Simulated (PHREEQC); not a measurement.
Part of a PHREEQC output (ion-association model, phreeqc.dat) (species under 1e-09 mol/kgw left out):

```
Initial solution 1.

-----------------------------Solution composition------------------------------

	Elements           Molality       Moles

	C(4)              4.325e-06   4.325e-06  Equilibrium with CO2(g)
	Cl                2.600e-04   2.600e-04
	K                 1.700e-03   1.700e-03
	Na                3.800e-02   3.800e-02
	P                 7.200e-04   7.200e-04
	S(6)              3.800e-02   3.800e-02

----------------------------Description of solution----------------------------

                                       pH  =   2.067      Charge balance
                                       pe  =   4.000
    Specific Conductance (µS/cm,  94°C)  = 20904
                        Density (g/cm³)  =   0.96587
                               Volume (L)  =   1.04021
                        Activity of water  =   0.999
                 Ionic strength (mol/kgw)  =   5.925e-02
                       Mass of water (kg)  =   1.000e+00
                 Total alkalinity (eq/kg)  =  -3.728e-02
                       Total CO2 (mol/kg)  =   4.325e-06
                       Temperature (°C)  =  94.00
                  Electrical balance (eq)  =  -1.547e-14
 Percent error, 100*(Cat-|An|)/(Cat+|An|)  =  -0.00
                               Iterations  =   9
                                  Total H  = 1.110512e+02
                                  Total O  = 5.566111e+01

----------------------------Distribution of species----------------------------

                                               Log       Log       Log    mole V
   Species          Molality    Activity  Molality  Activity     Gamma  cm³/mol

   H+              1.036e-02   8.567e-03    -1.985    -2.067    -0.082      0.00
   H2O             5.551e+01   9.985e-01     1.744    -0.001     0.000     18.72
C(4)          4.325e-06
   CO2             4.324e-06   4.384e-06    -5.364    -5.358     0.006     38.41
Cl            2.600e-04
   Cl-             2.600e-04   2.020e-04    -3.585    -3.695    -0.110     16.97
K             1.700e-03
   K+              1.583e-03   1.227e-03    -2.800    -2.911    -0.111     10.32
   KSO4-           1.166e-04   9.273e-05    -3.933    -4.033    -0.099     33.81
Na            3.800e-02
   Na+             3.694e-02   2.917e-02    -1.433    -1.535    -0.103      0.56
   NaSO4-          1.060e-03   8.434e-04    -2.975    -3.074    -0.099      9.19
P             7.200e-04
   H3PO4           4.743e-04   4.808e-04    -3.324    -3.318     0.006     49.29
   H2PO4-          2.457e-04   1.955e-04    -3.610    -3.709    -0.099     31.11
   HPO4-2          4.946e-09   1.939e-09    -8.306    -8.712    -0.407      2.49
S(6)          3.800e-02
   HSO4-           2.645e-02   2.076e-02    -1.578    -1.683    -0.105     41.32
   SO4-2           1.037e-02   4.045e-03    -1.984    -2.393    -0.409     15.13
   NaSO4-          1.060e-03   8.434e-04    -2.975    -3.074    -0.099      9.19
   KSO4-           1.166e-04   9.273e-05    -3.933    -4.033    -0.099     33.81

------------------------------Saturation indices-------------------------------

  Phase               SI** log IAP   log K(367 K,   1 atm)

  CO2(g)           -3.40     -5.36   -1.96  CO2	 Pressure   0.0 atm, phi 1.000
  H2(g)           -12.42    -15.53   -3.11  H2
  H2O(g)           -0.10     -0.00    0.10  H2O
  Halite           -6.84     -5.23    1.62  NaCl
  O2(g)           -40.13    -43.24   -3.11  O2
  Sylvite          -7.79     -6.61    1.18  KCl

**For a gas, SI = log10(fugacity). Fugacity = pressure * phi / 1 atm.
  For ideal gases, phi = 1.
```

Task: What share of the Na does its main species hold, and what mean charge does dissolved Na carry?

Result: Na+ holds 97 % of the Na; over all its species the charge per Na is 0.94.

No solid was allowed to form. Away from 25 °C the constants follow the database's enthalpies or fits; those with neither stay at their 25 °C values. Rows of some solids may be left out of the saturation table. The pe isn't typed and stays at its default of 4, so the indices of metals, sulfur and redox gases mean little. Solids whose constants lack an enthalpy keep their 25 °C log K in the table.
